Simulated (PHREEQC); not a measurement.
PHREEQC input (ion-association model, phreeqc.dat):

```
SOLUTION 1
  temp 25
  units mmol/kgw
  pH 7 charge
  S(6) 40
  Mg 54
  B 0.26
  Cl 28
END
```

Output (species under 1e-10 mol/kgw left out):

```
Initial solution 1.

-----------------------------Solution composition------------------------------

	Elements           Molality       Moles

	B                 2.600e-04   2.600e-04
	Cl                2.800e-02   2.800e-02
	Mg                5.400e-02   5.400e-02
	S(6)              4.000e-02   4.000e-02

----------------------------Description of solution----------------------------

                                       pH  =   6.442      Charge balance
                                       pe  =   4.000
    Specific Conductance (µS/cm,  25°C)  = 6292
                        Density (g/cm³)  =   1.00295
                               Volume (L)  =   1.00321
                        Activity of water  =   0.998
                 Ionic strength (mol/kgw)  =   1.204e-01
                       Mass of water (kg)  =   1.000e+00
                 Total alkalinity (eq/kg)  =   1.136e-17
                       Temperature (°C)  =  25.00
                  Electrical balance (eq)  =  -5.670e-14
 Percent error, 100*(Cat-|An|)/(Cat+|An|)  =  -0.00
                               Iterations  =   7
                                  Total H  = 1.110132e+02
                                  Total O  = 5.566700e+01

----------------------------Distribution of species----------------------------

                                               Log       Log       Log    mole V
   Species          Molality    Activity  Molality  Activity     Gamma  cm³/mol

   H+              4.416e-07   3.611e-07    -6.355    -6.442    -0.087      0.00
   OH-             3.744e-08   2.798e-08    -7.427    -7.553    -0.126     -3.68
   H2O             5.551e+01   9.983e-01     1.744    -0.001     0.000     18.07
B             2.600e-04
   H3BO3           2.594e-04   2.667e-04    -3.586    -3.574     0.012     39.23
   H2BO3-          5.513e-07   4.250e-07    -6.259    -6.372    -0.113     (0)
Cl            2.800e-02
   Cl-             2.800e-02   2.109e-02    -1.553    -1.676    -0.123     18.37
Mg            5.400e-02
   Mg+2            3.360e-02   1.304e-02    -1.474    -1.885    -0.411    -21.08
   MgSO4           2.040e-02   2.098e-02    -1.690    -1.678     0.012      5.84
   MgOH+           1.654e-07   1.309e-07    -6.781    -6.883    -0.102     (0)
S(6)          4.000e-02
   MgSO4           2.040e-02   2.098e-02    -1.690    -1.678     0.012      5.84
   SO4-2           1.960e-02   6.862e-03    -1.708    -2.164    -0.456     15.70
   HSO4-           3.125e-07   2.409e-07    -6.505    -6.618    -0.113     40.56

------------------------------Saturation indices-------------------------------

  Phase               SI** log IAP   log K(298 K,   1 atm)

  H2(g)           -20.93    -24.03   -3.10  H2
  H2O(g)           -1.50     -0.00    1.50  H2O
  O2(g)           -41.42    -44.31   -2.89  O2

**For a gas, SI = log10(fugacity). Fugacity = pressure * phi / 1 atm.
  For ideal gases, phi = 1.
```

Precipitation was switched off in this run. Rows of some solids may be left out of the saturation table. The pe isn't typed and stays at its default of 4, so the indices of metals, sulfur and redox gases mean little.
